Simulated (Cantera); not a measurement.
A perfectly stirred reactor is fed with 8.64 % CH4, 19.2 % O2, 72.2 % N2, equivalence ratio 0.90, at 2.70 bar; it is adiabatic with a 650 K inlet, and is followed from long to short residence time, starting on the burning branch (τ in s: 0.09, 0.044, 0.022, 0.011, 0.0052, 0.0026, 0.0013, 0.00062, 0.0003, 0.00015, 7.3e-05, 3.6e-05).

Computed with Cantera and GRI-Mech 3.0 (53 species, 325 reactions).

One state of this run: T (K) = 2350; x CH4 = 3.76e-6; x O2 = 0.0205; x CH2O = 6.98e-7; x H2O2 = 2.01e-7; x HCN = 3.38e-7. x: mole fraction; the columns are a selection and need not sum to one.

Which value of τ (s) does it belong to?
(A) 0.022
(B) 0.0052
(C) 0.00015
(D) 0.0013

A, 0.022
